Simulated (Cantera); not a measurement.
Input (Python, Cantera) and output of one run.

```python
import numpy as np
import cantera as ct

gas_names = """
    C CCL CCL2 CCL3 CCL4 CH CHCL CHCL3 CH2 CH2CL2 CH3 CH3CL CH4 C2 C2CL2 C2CL4 C2CL6 C2H C2HCL
    C2H2,acetylene C2H2,vinylidene C2H3,vinyl C2H4 C2H5 C2H6 C3 C3H3,propargyl C3H4,allene C3H4,propyne
    C3H4,cyclo- C3H5,allyl C3H6,propylene C3H6,cyclo- C3H7,n-propyl C3H7,i-propyl C3H8 C4 C4H2
    C4H4,1,3-cyclo- C4H6,butadiene C4H6,2-butyne C4H6,cyclo- C4H8,1-butene C4H8,cis2-buten
    C4H8,tr2-butene C4H8,isobutene C4H8,cyclo- C4H9,n-butyl C4H9,i-butyl C4H9,s-butyl C4H9,t-butyl
    C4H10,isobutane C4H10,n-butane C5 C5H6,1,3cyclo- C5H8,cyclo- C5H10,1-pentene C5H10,cyclo-
    C5H11,pentyl C5H11,t-pentyl C5H12,n-pentane C5H12,i-pentane CH3C(CH3)2CH3 C6H2 C6H5,phenyl C6H6
    C6H10,cyclo- C6H12,1-hexene C6H12,cyclo- C6H13,n-hexyl C7H7,benzyl C7H8 C7H14,1-heptene
    C7H15,n-heptyl C7H16,n-heptane C8H8,styrene C8H10,ethylbenz C8H16,1-octene C8H17,n-octyl
    C8H18,isooctane C8H18,n-octane C9H19,n-nonyl C10H8,naphthale C10H21,n-decyl C12H9,o-bipheny
    C12H10,bipheny CL CL2 H HCL H2 Si SiC SiC2 SiC4H12 SiCL SiCL2 SiCL3 SiCL4 SiH SiHCL3 SiH2 SiH2CL2
    SiH3 SiH3CL SiH4 Si2 Si2C Si3
""".split()
cond_names = """
    C(gr) C6H6(L) C7H8(L) C8H18(L),n-octa Si(cr) Si(L) SiC(b)
""".split()


def load(file, names, dense=False):
    # The tables refer to 1 bar. Condensed volumes are neglected.
    table = {s.name: s for s in ct.Species.list_from_file(file)}
    out = []
    for n in names:
        d = dict(table[n].input_data)
        d["thermo"] = dict(d["thermo"], **{"reference-pressure": 1e5})
        if dense:
            d["equation-of-state"] = {"model": "constant-volume", "density": "1e6 g/cm^3"}
        out.append(ct.Species.from_dict(d))
    return out


gas = ct.Solution(thermo="ideal-gas", species=load("nasa_gas.yaml", gas_names))
cond = {s.name: ct.Solution(thermo="fixed-stoichiometry", species=[s], name=s.name)
        for s in load("nasa_condensed.yaml", cond_names, dense=True)}
atoms = {
    'CH3Cl': {'C': 1, 'H': 3, 'CL': 1},
    'Si': {'Si': 1},
    'H2': {'H': 2},
}
top_T = {'C(gr)': 4500, 'SiC(b)': 3050}  # K; cautious upper limits of use, not melting points


def equilibrate(T, P, feed):
    n = {}
    for name, mol in feed.items():
        for a, k in atoms[name].items():
            n[a] = n.get(a, 0.0) + k * mol
    gas.TPX = T, P, n
    mass = sum(n.values()) * gas.mean_molecular_weight
    gas.equilibrate("TP")
    valid = [c for c in cond.values() if c.min_temp <= T <= top_T.get(c.name, c.max_temp)]
    mix = ct.Mixture([(gas, mass / gas.mean_molecular_weight)] + [(c, 0.0) for c in valid])
    mix.T, mix.P = T, P
    mix.equilibrate("TP", solver="vcs", rtol=1e-11, max_steps=5000)
    return mix


results = []
feed = {'CH3Cl': 1, 'Si': 0.83, 'H2': 18}  # mol
P = 21000  # Pa
for T in [2598, 2673, 2748, 2823, 2898, 2973, 3048, 3123, 3198]:
    mix = equilibrate(T, P, feed)
    results.append((T, P, feed, dict(zip(mix.species_names, mix.species_moles))))

top = {s: max(r[3][s] / sum(r[3][g] for g in gas_names) for r in results) for s in gas_names}
cols = sorted((s for s in top if top[s] > 1e-06), key=lambda s: -top[s])[:6]
seen = [c for c in cond_names if any(r[3].get(c, 0) > 1e-12 for r in results)]
print("log10 of partial pressures in bar; condensed amounts in mol")
print(f"{'T/K':>10s}" + "".join(f"{s[:9]:>10s}" for s in cols + seen))
for T, P, feed, n in results:
    ng = sum(n[g] for g in gas_names)
    print(f"{T:10.4g}" + "".join(f"{np.log10(max(n[s] / ng * P / 1e5, 1e-99)):10.3f}" for s in cols)
          + "".join(f"{n.get(c, 0):10.4g}" for c in seen))
```

It prints:

```
log10 of partial pressures in bar; condensed amounts in mol
       T/K        H2         H       HCL        Si C2H2,acet        CL    SiC(b)
      2598    -0.752    -1.796    -2.060    -2.516    -2.597    -3.257    0.2299
      2673    -0.771    -1.676    -2.077    -2.365    -2.532    -3.139         0
      2748    -0.787    -1.562    -2.091    -2.327    -2.538    -3.025         0
      2823    -0.808    -1.456    -2.110    -2.304    -2.547    -2.921         0
      2898    -0.832    -1.358    -2.136    -2.290    -2.561    -2.826         0
      2973    -0.862    -1.269    -2.169    -2.285    -2.581    -2.742         0
      3048    -0.897    -1.187    -2.208    -2.285    -2.610    -2.666         0
      3123    -0.938    -1.113    -2.255    -2.289    -2.649    -2.600         0
      3198    -0.986    -1.047    -2.310    -2.295    -2.702    -2.542         0
```

Equilibrium computed with Cantera from the NASA thermochemical tables; the gas is ideal and each condensed phase is pure. The tables' values for SiCl are old estimates; treat these amounts as uncertain. Gases not in the tables: Si2H6 and higher silanes.
